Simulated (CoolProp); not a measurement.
The fluid at 379.68 K and 0.118 MPa is compressed adiabatically to 0.192 MPa with isentropic efficiency 0.75. The same conditions are run with several fluids, on thermodynamics alone (safety and materials aside).

Computed with CoolProp (reference Helmholtz-energy equation of state of each fluid (CF4 (R14): Platzer 1990; propyne: Polt 1992; CF3OCH3 (HFE-143m): Akasaka 2012; fluoroethane (R161): Wu 2012; R507A: Lemmon 2003)). The equations of Platzer and Polt are older, rougher fits. Blends and air are pseudo-pure fits.

### Question
Rank CF4 (R14), propyne, CF3OCH3 (HFE-143m), fluoroethane (R161), R507A by work (kJ/kg), highest first.

### Answer
propyne (52.1), fluoroethane (R161) (43.5), CF4 (R14) (23.9), R507A (21.0), CF3OCH3 (HFE-143m) (20.6)

```csv
fluid,final temperature (K),final density (kg/m³)
CF4 (R14),409.1,4.98
propyne,409.2,2.29
CF3OCH3 (HFE-143m),399.5,5.88
fluoroethane (R161),408.6,2.74
R507A,400.8,5.76
```
